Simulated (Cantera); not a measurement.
Cantera run:

```python
import numpy as np
import cantera as ct

gas_names = """
    Br Br2 H HBr H2 N NH NH2 NH3 N2 N2H2 N2H4 Si SiBr SiBr2 SiBr3 SiBr4 SiH SiHBr3 SiH2 SiH2Br2 SiH3
    SiH3Br SiH4 SiN Si2 Si2N Si3
""".split()
cond_names = """
    Br2(cr) Br2(L) Si(cr) Si(L) Si3N4(a)
""".split()


# ... load() reads the species with a 1 bar reference pressure and builds the phases ...
atoms = {
    'Si': {'Si': 1},
    'HBr': {'H': 1, 'Br': 1},
    'N2': {'N': 2},
}
top_T = {'Si3N4(a)': 2400}  # K; cautious upper limits of use, not melting points


# ... equilibrate(T, P, feed) seeds the gas with the atoms and calls Mixture.equilibrate('TP', solver="vcs", rtol=1e-11, max_steps=5000) ...
results = []
feed = {'Si': 1, 'HBr': 4, 'N2': 1.1}  # mol
P = 13332.2  # Pa
for T in [850, 925, 1000, 1075, 1150, 1225, 1300, 1375, 1450, 1525]:
    mix = equilibrate(T, P, feed)
    results.append((T, P, feed, dict(zip(mix.species_names, mix.species_moles))))

top = {s: max(r[3][s] / sum(r[3][g] for g in gas_names) for r in results) for s in gas_names}
cols = sorted((s for s in top if top[s] > 1e-05), key=lambda s: -top[s])[:9]
seen = [c for c in cond_names if any(r[3].get(c, 0) > 1e-12 for r in results)]
print("log10 of partial pressures in bar; condensed amounts in mol")
print(f"{'T/K':>10s}" + "".join(f"{s[:9]:>10s}" for s in cols + seen))
for T, P, feed, n in results:
    ng = sum(n[g] for g in gas_names)
    print(f"{T:10.4g}" + "".join(f"{np.log10(max(n[s] / ng * P / 1e5, 1e-99)):10.3f}" for s in cols)
          + "".join(f"{n.get(c, 0):10.4g}" for c in seen))
```

Output:

```
log10 of partial pressures in bar; condensed amounts in mol
       T/K       HBr        H2        N2     SiBr4     SiBr2     SiBr3        Br    SiHBr3       Br2  Si3N4(a)
       850    -1.149    -1.574    -1.651    -1.876    -9.275    -7.066    -7.175    -5.334    -8.062    0.1904
       925    -1.143    -1.582    -1.654    -1.884    -7.904    -6.225    -6.410    -5.007    -7.507    0.1929
      1000    -1.139    -1.589    -1.657    -1.890    -6.743    -5.512    -5.759    -4.729    -7.035    0.1949
      1075    -1.136    -1.594    -1.659    -1.896    -5.746    -4.900    -5.199    -4.491    -6.629    0.1964
      1150    -1.133    -1.598    -1.660    -1.902    -4.883    -4.370    -4.711    -4.284    -6.277    0.1974
      1225    -1.132    -1.602    -1.661    -1.909    -4.130    -3.908    -4.282    -4.105    -5.968    0.1978
      1300    -1.132    -1.605    -1.661    -1.924    -3.470    -3.506    -3.905    -3.953    -5.698    0.1965
      1375    -1.136    -1.607    -1.656    -1.956    -2.895    -3.165    -3.572    -3.833    -5.466    0.1902
      1450    -1.150    -1.608    -1.643    -2.035    -2.410    -2.899    -3.283    -3.763    -5.279     0.172
      1525    -1.183    -1.602    -1.616    -2.209    -2.031    -2.740    -3.046    -3.777    -5.157    0.1322
```

These are equilibrium values from Cantera (NASA tables, ideal gas, pure condensed phases), not measurements of a reactor. N2 is the only nitrogen source here; it is nearly inert below about 1500 K, so the nitride shown seldom forms there in practice. The tables' values for SiBr3 are old estimates; treat these amounts as uncertain.
